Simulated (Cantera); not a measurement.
A Cantera script and what it prints.

```python
import numpy as np
import cantera as ct

gas_names = """
    C CCL CCL2 CCL3 CCL4 CH CHCL CHCL3 CH2 CH2CL2 CH3 CH3CL CH4 C2 C2CL2 C2CL4 C2CL6 C2H C2HCL
    C2H2,acetylene C2H2,vinylidene C2H3,vinyl C2H4 C2H5 C2H6 C3 C3H3,propargyl C3H4,allene C3H4,propyne
    C3H4,cyclo- C3H5,allyl C3H6,propylene C3H6,cyclo- C3H7,n-propyl C3H7,i-propyl C3H8 C4 C4H2
    C4H4,1,3-cyclo- C4H6,butadiene C4H6,2-butyne C4H6,cyclo- C4H8,1-butene C4H8,cis2-buten
    C4H8,tr2-butene C4H8,isobutene C4H8,cyclo- C4H9,n-butyl C4H9,i-butyl C4H9,s-butyl C4H9,t-butyl
    C4H10,isobutane C4H10,n-butane C5 C5H6,1,3cyclo- C5H8,cyclo- C5H10,1-pentene C5H10,cyclo-
    C5H11,pentyl C5H11,t-pentyl C5H12,n-pentane C5H12,i-pentane CH3C(CH3)2CH3 C6H2 C6H5,phenyl C6H6
    C6H10,cyclo- C6H12,1-hexene C6H12,cyclo- C6H13,n-hexyl C7H7,benzyl C7H8 C7H14,1-heptene
    C7H15,n-heptyl C7H16,n-heptane C8H8,styrene C8H10,ethylbenz C8H16,1-octene C8H17,n-octyl
    C8H18,isooctane C8H18,n-octane C9H19,n-nonyl C10H8,naphthale C10H21,n-decyl C12H9,o-bipheny
    C12H10,bipheny CL CL2 H HCL H2
""".split()
cond_names = """
    C(gr) C6H6(L) C7H8(L) C8H18(L),n-octa
""".split()


def load(file, names, dense=False):
    # The tables refer to 1 bar. Condensed volumes are neglected.
    table = {s.name: s for s in ct.Species.list_from_file(file)}
    out = []
    for n in names:
        d = dict(table[n].input_data)
        d["thermo"] = dict(d["thermo"], **{"reference-pressure": 1e5})
        if dense:
            d["equation-of-state"] = {"model": "constant-volume", "density": "1e6 g/cm^3"}
        out.append(ct.Species.from_dict(d))
    return out


gas = ct.Solution(thermo="ideal-gas", species=load("nasa_gas.yaml", gas_names))
cond = {s.name: ct.Solution(thermo="fixed-stoichiometry", species=[s], name=s.name)
        for s in load("nasa_condensed.yaml", cond_names, dense=True)}
atoms = {
    'CCl4': {'C': 1, 'CL': 4},
    'HCl': {'H': 1, 'CL': 1},
}
top_T = {'C(gr)': 4500}  # K; cautious upper limits of use, not melting points


def equilibrate(T, P, feed):
    n = {}
    for name, mol in feed.items():
        for a, k in atoms[name].items():
            n[a] = n.get(a, 0.0) + k * mol
    gas.TPX = T, P, n
    mass = sum(n.values()) * gas.mean_molecular_weight
    gas.equilibrate("TP")
    valid = [c for c in cond.values() if c.min_temp <= T <= top_T.get(c.name, c.max_temp)]
    mix = ct.Mixture([(gas, mass / gas.mean_molecular_weight)] + [(c, 0.0) for c in valid])
    mix.T, mix.P = T, P
    mix.equilibrate("TP", solver="vcs", rtol=1e-11, max_steps=5000)
    return mix


results = []
feed = {'CCl4': 1, 'HCl': 0.25}  # mol
T = 898  # K
P = 4.2  # Pa
mix = equilibrate(T, P, feed)
results.append((T, P, feed, dict(zip(mix.species_names, mix.species_moles))))
print(gas.report(threshold=1e-05))
for i in range(1, mix.n_phases):
    print(f"{mix.phase(i).name:16s} {mix.phase_moles(i):12.5e} mol")
```

Output:

```
       temperature   898 K
          pressure   4.2 Pa
           density   3.7536e-05 kg/m^3
  mean mol. weight   66.727 kg/kmol
   phase of matter   gas

                          1 kg             1 kmol
                     ---------------   ---------------
          enthalpy         1.841e+05        1.2285e+07  J
   internal energy             72211        4.8184e+06  J
           entropy            5160.9        3.4438e+05  J/K
    Gibbs function       -4.4504e+06       -2.9696e+08  J
 heat capacity c_p             546.6             36473  J/K
 heat capacity c_v            421.99             28158  J/K

                      mass frac. Y      mole frac. X     chem. pot. / RT
                     ---------------   ---------------   ---------------
                CL         0.0054767          0.010309           -19.447
               CL2           0.93413           0.87915           -38.895
               HCL          0.060395           0.11054           -48.656
     [  +88 minor]        1.7489e-06        7.5893e-07

C(gr)             9.99998e-01 mol
```

Method: chemical equilibrium by Gibbs-energy minimisation in Cantera with the NASA 1993 tables (ideal gas, pure condensed phases).
